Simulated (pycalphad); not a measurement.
Source of the numbers: pycalphad with the COST 507 light-alloy database (1999); pressure 1 atm. These are 1990s assessments: newer ones move some temperatures and phases. Phase fractions are per mole of atoms.

Q: Give the equilibrium state of Ti-56.47Si (at.%) at 1247 °C.

A: 
```
T = 1520.00 K, P = 101325 Pa, N = 1 mol of atoms
G = -134520 J/mol, H = -35442 J/mol, S = 65.18 J/(mol K)  (SER reference)
chemical potentials (J/mol): Ti -201606, Si -82806
phase             fraction      x(Ti)      x(Si)
SITI                0.6118     0.5000     0.5000
SI2TI               0.3882     0.3333     0.6667
```

Q: Give the equilibrium state of Ti-56.47Si (at.%) at 1567 °C.

A: liquid, fraction 0.613, with 60.5 Si at.%; SITI, fraction 0.387, with 50.0 Si at.%.

Database names, with the compositions (at.%) that they take in these runs: SITI: Ti 50 Si 50; SI2TI: Si 67 Ti 33.
